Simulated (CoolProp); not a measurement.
A single-stage vapour-compression cycle with R1234ze(Z): evaporating at 312.15 K (dew point), condensing at 372.15 K (bubble point), superheat 5 K, subcooling 5 K, compressor efficiency 0.65, no pressure losses. Each further row changes one setting.

Computed with CoolProp (reference Helmholtz-energy equation of state, Akasaka 2019).

```csv
case,cooling COP,pressure ratio,discharge temperature (K),refrigerating effect (kJ/kg),volumetric capacity (kJ/m³)
as stated,2.49,4.70,387.9,124,1660
evaporating temperature 317.15 K,2.84,4.03,386.6,127,1980
condensing temperature 367.15 K,2.84,4.22,382.6,131,1760
subcooling 10 K,2.65,4.70,387.9,132,1760
superheat 15 K,2.55,4.70,397.9,133,1710
compressor efficiency 0.55,2.11,4.70,395.4,124,1660
```
